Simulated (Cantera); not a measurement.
A perfectly stirred reactor is fed with 0.545 % C2H6, 0.297 % O2, 99.2 % N2, equivalence ratio 6.4, at 6.00 bar; it is held at 1175 K, and followed from long to short residence time.

Model: GRI-Mech 3.0 (53 species, 325 reactions), integrated in Cantera. GRI-Mech 3.0 stops at C3 and has no aromatics, soot or wall deposition, so with more carbon than oxygen in the feed, carbon stays in small species such as C2H2 where larger ones or solid carbon would form.

x: mole fraction; the columns are a selection and need not sum to one.

```json
[
 {"τ (s)": "12", "x C2H6": "4.70e-5", "x O2": "3.28e-5", "x CO": "0.00391", "x CH2CO": "1.31e-5", "x C2H2": "0.00109", "x C2H4": "0.00109"},
 {"τ (s)": "4.9", "x C2H6": "7.06e-5", "x O2": "5.19e-5", "x CO": "0.00390", "x CH2CO": "2.04e-5", "x C2H2": "0.00105", "x C2H4": "0.00119"},
 {"τ (s)": "2.0", "x C2H6": "0.000108", "x O2": "8.24e-5", "x CO": "0.00386", "x CH2CO": "3.10e-5", "x C2H2": "0.000987", "x C2H4": "0.00130"},
 {"τ (s)": "0.82", "x C2H6": "0.000168", "x O2": "0.000131", "x CO": "0.00377", "x CH2CO": "4.55e-5", "x C2H2": "0.000890", "x C2H4": "0.00145"},
 {"τ (s)": "0.33", "x C2H6": "___", "x O2": "___", "x CO": "0.00358", "x CH2CO": "___", "x C2H2": "___", "x C2H4": "___"},
 {"τ (s)": "0.14", "x C2H6": "___", "x O2": "___", "x CO": "0.00330", "x CH2CO": "___", "x C2H2": "___", "x C2H4": "___"},
 {"τ (s)": "0.056", "x C2H6": "0.000685", "x O2": "0.000575", "x CO": "0.00283", "x CH2CO": "0.000111", "x C2H2": "0.000423", "x C2H4": "0.00216"},
 {"τ (s)": "0.023", "x C2H6": "0.00110", "x O2": "0.000952", "x CO": "0.00218", "x CH2CO": "0.000129", "x C2H2": "0.000262", "x C2H4": "0.00237"},
 {"τ (s)": "0.0094", "x C2H6": "0.00179", "x O2": "0.00152", "x CO": "0.00135", "x CH2CO": "0.000126", "x C2H2": "0.000133", "x C2H4": "0.00241"},
 {"τ (s)": "0.0038", "x C2H6": "0.00296", "x O2": "0.00224", "x CO": "0.000491", "x CH2CO": "7.61e-5", "x C2H2": "4.27e-5", "x C2H4": "0.00197"}
]
```

### Question
What belongs in the gaps?

### Answer

- 0.33, x C2H6: 0.000268
- 0.33, x O2: 0.000213
- 0.33, x CH2CO: 6.48e-5
- 0.33, x C2H2: 0.000757
- 0.33, x C2H4: 0.00166
- 0.14, x C2H6: 0.000420
- 0.14, x O2: 0.000342
- 0.14, x CH2CO: 8.65e-5
- 0.14, x C2H2: 0.000602
- 0.14, x C2H4: 0.00189
